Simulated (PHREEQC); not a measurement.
Model water analysis in mg/kgw, 25 °C, pH 6.53, pe 0.5:

```tsv
constituent	mg/kgw
Na	76.2
K	19.8
Ca	87.9
Mg	2.7
Cl	119
S(6) as SO4	101
Alkalinity as HCO3	49.3
B	0.325
Fe(2)	2.36
N(-3) as NH4	0.0662
Ba	0.676
```

Valence states are taken as typed.

All values are PHREEQC results (ion-association model, wateq4f.dat), not measurements.

```yaml
ionic_strength: 0.0101 mol/kgw
charge_balance_error: 16.1 %
```

| species | molality | activity | log γ |
|---|---|---|---|
| Cl- | 0.00336 | 0.00302 | -0.046 |
| Na+ | 0.00330 | 0.00298 | -0.044 |
| Ca+2 | 0.00202 | 0.00136 | -0.174 |
| SO4-2 | 0.000870 | 0.000580 | -0.176 |
| HCO3- | 0.000790 | 0.000714 | -0.043 |
| K+ | 0.000504 | 0.000454 | -0.046 |
| CO2 | 0.000473 | 0.000474 | 0.001 |
| CaSO4 | 0.000157 | 0.000157 | 0.001 |
| Mg+2 | 0.000101 | 6.82e-5 | -0.171 |
| Fe+2 | 3.74e-5 | 2.53e-5 | -0.171 |

This is a speciation only: nothing precipitates in the calculation. Saturation is exceeded, for instance for Barite; the values hold only as long as no solid forms.
